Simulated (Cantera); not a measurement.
Input (Python, Cantera):

```python
import numpy as np
import cantera as ct

gas = ct.Solution("gri30.yaml")


def delay(T, t_max=10):
    gas.TPX = T, 500000, {'C2H4': 1, 'O2': 1.58, 'N2': 5.94}
    reactor = ct.IdealGasReactor(gas, clone=False)
    net = ct.ReactorNet([reactor])
    net.rtol, net.atol = 1e-8, 1e-16
    while net.time < t_max:
        t_old, T_old = net.time, reactor.T
        net.step()
        if reactor.T > T + 400:  # ignition: a rise of 400 K
            return t_old + (T + 400 - T_old) / (reactor.T - T_old) * (net.time - t_old)
    return np.nan


taus = []
for T in [1275, 1375, 1475, 1575, 1675, 1775, 1875]:
    taus.append(delay(T))
    print(f"T0 = {T:6g} K   tau = {taus[-1]:.4e} s")
```

Result:

```
T0 =   1275 K   tau = 1.3423e-04 s
T0 =   1375 K   tau = 2.2048e-05 s
T0 =   1475 K   tau = 8.3355e-06 s
T0 =   1575 K   tau = 4.6688e-06 s
T0 =   1675 K   tau = 3.0920e-06 s
T0 =   1775 K   tau = 2.2394e-06 s
T0 =   1875 K   tau = 1.7118e-06 s
```

Model: GRI-Mech 3.0 (53 species, 325 reactions), integrated in Cantera. GRI-Mech 3.0 was tuned for natural gas; its chemistry of ethylene as a main component is partial and can be far from experiment.
